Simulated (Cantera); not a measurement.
Input (Python, Cantera) and output of one run.

```python
import numpy as np
import cantera as ct

gas_names = [...]  # 151 gases of nasa_gas.yaml made of C, H, N, O, Si
cond_names = """
    C(gr) C6H6(L) C7H8(L) C8H18(L),n-octa H2O(s) H2O(L) Si(cr) Si(L) SiC(b) SiO2(Lqz) SiO2(hqz) SiO2(L)
    Si2N2O(s) Si3N4(a)
""".split()


# ... load() reads the species with a 1 bar reference pressure and builds the phases ...
atoms = {
    'HMDSO': {'Si': 2, 'C': 6, 'H': 18, 'O': 1},
    'N2O': {'N': 2, 'O': 1},
    'H2': {'H': 2},
}
top_T = {'C(gr)': 4500, 'SiC(b)': 3050, 'Si2N2O(s)': 2100, 'Si3N4(a)': 2400}  # K; cautious upper limits of use, not melting points


# ... equilibrate(T, P, feed) seeds the gas with the atoms and calls Mixture.equilibrate('TP', solver="vcs", rtol=1e-11, max_steps=5000) ...
results = []
P = 100000  # Pa
for T in [575, 725, 875, 1025, 1175, 1325, 1475, 1625, 1775, 1925]:
    for m in [0.15, 0.32, 0.49, 0.66, 0.83, 1, 1.2, 1.3, 1.5, 1.7, 1.8]:
        feed = {'HMDSO': 1, 'N2O': m, 'H2': 31}  # mol
        mix = equilibrate(T, P, feed)
        results.append((T, P, feed, dict(zip(mix.species_names, mix.species_moles))))

for T, P, feed, n in results:
    print(f"{T:7g} {feed['N2O']:10.4g}  " + (" + ".join(c for c in cond_names if n.get(c, 0) > 1e-12) or "gas only"))
```

Result:

```
    575       0.15  SiC(b) + SiO2(Lqz) + Si2N2O(s)
    575       0.32  SiC(b) + SiO2(Lqz) + Si2N2O(s)
    575       0.49  SiC(b) + SiO2(Lqz) + Si2N2O(s)
    575       0.66  SiC(b) + SiO2(Lqz) + Si2N2O(s)
    575       0.83  SiO2(Lqz) + Si2N2O(s)
    575          1  SiO2(Lqz) + Si2N2O(s)
    575        1.2  SiO2(Lqz) + Si2N2O(s)
    575        1.3  SiO2(Lqz) + Si2N2O(s)
    575        1.5  SiO2(Lqz) + Si2N2O(s)
    575        1.7  SiO2(Lqz) + Si2N2O(s)
    575        1.8  SiO2(Lqz) + Si2N2O(s)
    725       0.15  SiC(b) + SiO2(Lqz) + Si2N2O(s)
    725       0.32  SiC(b) + SiO2(Lqz) + Si2N2O(s)
    725       0.49  SiC(b) + SiO2(Lqz) + Si2N2O(s)
    725       0.66  SiC(b) + SiO2(Lqz) + Si2N2O(s)
    725       0.83  SiO2(Lqz) + Si2N2O(s)
    725          1  SiO2(Lqz) + Si2N2O(s)
    725        1.2  SiO2(Lqz) + Si2N2O(s)
    725        1.3  SiO2(Lqz) + Si2N2O(s)
    725        1.5  SiO2(Lqz) + Si2N2O(s)
    725        1.7  SiO2(Lqz) + Si2N2O(s)
    725        1.8  SiO2(Lqz) + Si2N2O(s)
    875       0.15  SiC(b) + SiO2(hqz) + Si2N2O(s)
    875       0.32  SiC(b) + SiO2(hqz) + Si2N2O(s)
    875       0.49  SiC(b) + SiO2(hqz) + Si2N2O(s)
    875       0.66  SiC(b) + SiO2(hqz) + Si2N2O(s)
    875       0.83  SiO2(hqz) + Si2N2O(s)
    875          1  SiO2(hqz) + Si2N2O(s)
    875        1.2  SiO2(hqz) + Si2N2O(s)
    875        1.3  SiO2(hqz) + Si2N2O(s)
    875        1.5  SiO2(hqz) + Si2N2O(s)
    875        1.7  SiO2(hqz) + Si2N2O(s)
    875        1.8  SiO2(hqz) + Si2N2O(s)
   1025       0.15  C(gr) + SiC(b) + SiO2(hqz) + Si2N2O(s)
   1025       0.32  C(gr) + SiC(b) + SiO2(hqz) + Si2N2O(s)
   1025       0.49  C(gr) + SiC(b) + SiO2(hqz) + Si2N2O(s)
   1025       0.66  C(gr) + SiC(b) + SiO2(hqz) + Si2N2O(s)
   1025       0.83  C(gr) + SiO2(hqz) + Si2N2O(s)
   1025          1  C(gr) + SiO2(hqz) + Si2N2O(s)
   1025        1.2  C(gr) + SiO2(hqz) + Si2N2O(s)
   1025        1.3  C(gr) + SiO2(hqz) + Si2N2O(s)
   1025        1.5  C(gr) + SiO2(hqz) + Si2N2O(s)
   1025        1.7  C(gr) + SiO2(hqz) + Si2N2O(s)
   1025        1.8  C(gr) + SiO2(hqz) + Si2N2O(s)
   1175       0.15  C(gr) + SiC(b) + SiO2(hqz) + Si2N2O(s)
   1175       0.32  C(gr) + SiC(b) + SiO2(hqz) + Si2N2O(s)
   1175       0.49  C(gr) + SiC(b) + SiO2(hqz) + Si2N2O(s)
   1175       0.66  C(gr) + SiC(b) + SiO2(hqz) + Si2N2O(s)
   1175       0.83  C(gr) + SiO2(hqz) + Si2N2O(s)
   1175          1  C(gr) + SiO2(hqz) + Si2N2O(s)
   1175        1.2  C(gr) + SiO2(hqz) + Si2N2O(s)
   1175        1.3  C(gr) + SiO2(hqz) + Si2N2O(s)
   1175        1.5  C(gr) + SiO2(hqz) + Si2N2O(s)
   1175        1.7  C(gr) + SiO2(hqz) + Si2N2O(s)
   1175        1.8  C(gr) + SiO2(hqz) + Si2N2O(s)
   1325       0.15  C(gr) + SiC(b) + SiO2(hqz) + Si2N2O(s)
   1325       0.32  C(gr) + SiC(b) + SiO2(hqz) + Si2N2O(s)
   1325       0.49  C(gr) + SiC(b) + SiO2(hqz) + Si2N2O(s)
   1325       0.66  C(gr) + SiC(b) + SiO2(hqz) + Si2N2O(s)
   1325       0.83  C(gr) + SiO2(hqz) + Si2N2O(s)
   1325          1  C(gr) + SiO2(hqz) + Si2N2O(s)
   1325        1.2  C(gr) + SiO2(hqz) + Si2N2O(s)
   1325        1.3  C(gr) + SiO2(hqz) + Si2N2O(s)
   1325        1.5  C(gr) + SiO2(hqz) + Si2N2O(s)
   1325        1.7  C(gr) + SiO2(hqz) + Si2N2O(s)
   1325        1.8  C(gr) + SiO2(hqz) + Si2N2O(s)
   1475       0.15  C(gr) + SiC(b) + SiO2(hqz) + Si2N2O(s)
   1475       0.32  C(gr) + SiC(b) + SiO2(hqz) + Si2N2O(s)
   1475       0.49  C(gr) + SiC(b) + SiO2(hqz) + Si2N2O(s)
   1475       0.66  C(gr) + SiC(b) + SiO2(hqz) + Si2N2O(s)
   1475       0.83  C(gr) + SiC(b) + SiO2(hqz) + Si2N2O(s)
   1475          1  C(gr) + SiO2(hqz) + Si2N2O(s)
   1475        1.2  C(gr) + Si2N2O(s)
   1475        1.3  C(gr) + Si2N2O(s)
   1475        1.5  C(gr) + Si2N2O(s)
   1475        1.7  C(gr) + Si2N2O(s)
   1475        1.8  C(gr) + Si2N2O(s)
   1625       0.15  C(gr) + SiC(b)
   1625       0.32  C(gr) + SiC(b) + Si2N2O(s)
   1625       0.49  C(gr) + SiC(b) + Si2N2O(s)
   1625       0.66  C(gr) + SiC(b) + Si2N2O(s)
   1625       0.83  C(gr) + SiC(b) + Si2N2O(s)
   1625          1  C(gr) + SiC(b) + Si2N2O(s)
   1625        1.2  C(gr) + SiC(b) + Si2N2O(s)
   1625        1.3  C(gr) + Si2N2O(s)
   1625        1.5  C(gr) + Si2N2O(s)
   1625        1.7  C(gr) + Si2N2O(s)
   1625        1.8  C(gr) + Si2N2O(s)
   1775       0.15  C(gr) + SiC(b)
   1775       0.32  C(gr) + SiC(b)
   1775       0.49  C(gr) + SiC(b)
   1775       0.66  C(gr) + SiC(b)
   1775       0.83  C(gr) + SiC(b)
   1775          1  C(gr) + SiC(b)
   1775        1.2  C(gr) + SiC(b)
   1775        1.3  C(gr) + SiC(b)
   1775        1.5  C(gr) + SiC(b)
   1775        1.7  C(gr) + SiC(b)
   1775        1.8  C(gr) + SiC(b)
   1925       0.15  C(gr) + SiC(b)
   1925       0.32  C(gr) + SiC(b)
   1925       0.49  C(gr) + SiC(b)
   1925       0.66  C(gr) + SiC(b)
   1925       0.83  C(gr) + SiC(b)
   1925          1  C(gr) + SiC(b)
   1925        1.2  C(gr) + SiC(b)
   1925        1.3  C(gr) + SiC(b)
   1925        1.5  C(gr) + SiC(b)
   1925        1.7  C(gr) + SiC(b)
   1925        1.8  C(gr) + SiC(b)
```

Cantera equilibrium calculation (NASA polynomials, part measured and part estimated; ideal gas, pure solids and liquids). The feed counts by its element totals alone. Mutual solubility and eutectic melting of coexisting phases are not modelled. The tables hold silica as quartz up to 1696 K and as liquid above; real silica turns to tridymite and cristobalite and melts near 1996 K.
